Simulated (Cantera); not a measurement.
A perfectly stirred reactor is fed with C2H6 : O2 : N2 = 1 : 5.56 : 20.9 (molar parts), equivalence ratio 0.63, at 0.330 bar; it is adiabatic with a 723 K inlet, and is followed from long to short residence time, starting on the burning branch (τ in s: 0.066, 0.023, 0.0083, 0.003, 0.0011, 0.00037, 0.00013, 4.7e-05, 1.7e-05).

Computed with Cantera and GRI-Mech 3.0 (53 species, 325 reactions).

Q: Predict: blow-out, bracketed by the residence times tried; x(C2H6) at τ = 66.0 ms; x(O2) at τ = 66.0 ms; x(CH2) at τ = 66.0 ms; x(CH2CO) at τ = 66.0 ms; x(H) at τ = 66.0 ms; x(C2H6) at τ = 1.10 ms; x(O2) at τ = 1.10 ms; x(CH2) at τ = 1.10 ms; x(CH2CO) at τ = 1.10 ms; x(H) at τ = 1.10 ms.

A: 
```
Quantity                                                                         Value
------------------------------------------------  ------------------------------------
blow-out, bracketed by the residence times tried  burning at 0.370 ms, out at 0.130 ms
x(C2H6) at τ = 66.0 ms                                                         8.69e-7
x(O2) at τ = 66.0 ms                                                            0.0734
x(CH2) at τ = 66.0 ms                                                          8.21e-8
x(CH2CO) at τ = 66.0 ms                                                        1.08e-6
x(H) at τ = 66.0 ms                                                           0.000473
x(C2H6) at τ = 1.10 ms                                                         2.59e-5
x(O2) at τ = 1.10 ms                                                            0.0780
x(CH2) at τ = 1.10 ms                                                          1.47e-6
x(CH2CO) at τ = 1.10 ms                                                        1.59e-5
x(H) at τ = 1.10 ms                                                            0.00531
```
